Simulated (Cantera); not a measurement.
Predominance diagram of Fe at 675 K against the partial pressures of O2 and SO2 (log10, bar). Standard-state values (1 bar) from the NASA 1993 polynomials, evaluated with Cantera. Candidates: Fe(α), FeO(s), FeS(s), FeSO4(s), FeS2(s), Fe2O3(s), Fe2(SO4)3(s), Fe3O4(s). Only these pure phases compete in this equilibrium. FeO, FeS: taken at fixed stoichiometry.

Problem. Which phase is stable at these pairs, and which metal-bearing vapour leads over it? (-12.1, -10.1); (-31, -25.6); (-1.3, -18.9); (-24.3, -3.4); (-4, -30); (-28.3, -25.6); (-13.5, 1)

Solution. 
```tsv
log p(O2)	log p(SO2)	phase	chief vapour	log p (bar)
-12.1	-10.1	Fe2O3(s)	FeO	-35.6
-31	-25.6	Fe3O4(s)	Fe	-26.5
-1.3	-18.9	Fe2O3(s)	FeO	-38.3
-24.3	-3.4	Fe3O4(s)	Fe	-31.0
-4	-30	Fe2O3(s)	FeO	-37.6
-28.3	-25.6	Fe3O4(s)	Fe	-28.3
-13.5	1	Fe2(SO4)3(s)	FeO	-38.5
```
